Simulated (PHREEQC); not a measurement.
NaF is added in steps, without added water, to 1 kg of water holding 0.66 mmol/kgw H3AsO3, 8.4 mmol/kgw NaOH and 10 mmol/kgw CaCl2, at 25 °C. No oxygen is let in. The system is closed to CO2. Solids allowed: Fluorite, Portlandite, Arsenolite, Halite. Others were left out.

Base run: PHREEQC, ion-association model, wateq4f.dat. Each further column changes one thing. The table gives pH.

```
NaF added (mol)   base  H3AsO3 replaced by NaAsO2 at the same molality  NaOH from 0.0084 to 0.0168 mol/kgw  NaOH from 0.0084 to 0.042 mol/kgw  no solid may form
---------------  -----  ----------------------------------------------  ----------------------------------  ---------------------------------  -----------------
0                11.78                                           11.81                               12.09                              12.49              11.78
0.004            11.78                                           11.82                               12.10                              12.50              11.77
0.006            11.79                                           11.82                               12.10                              12.50              11.77
0.01             11.79                                           11.83                               12.11                              12.50              11.77
0.014            11.80                                           11.84                               12.12                              12.51              11.77
0.016            11.81                                           11.84                               12.12                              12.51              11.77
0.02             11.81                                           11.85                               12.13                              12.52              11.77
0.024            11.81                                           11.85                               12.12                              12.52              11.76
0.026            11.81                                           11.85                               12.12                              12.51              11.76
0.03             11.81                                           11.84                               12.12                              12.51              11.76
0.034            11.80                                           11.84                               12.12                              12.51              11.76
0.036            11.80                                           11.84                               12.12                              12.51              11.76
0.04             11.80                                           11.83                               12.11                              12.51              11.76
```

 In at least one series the solution becomes supersaturated in solids that the run did not let form, among them Fluorite.
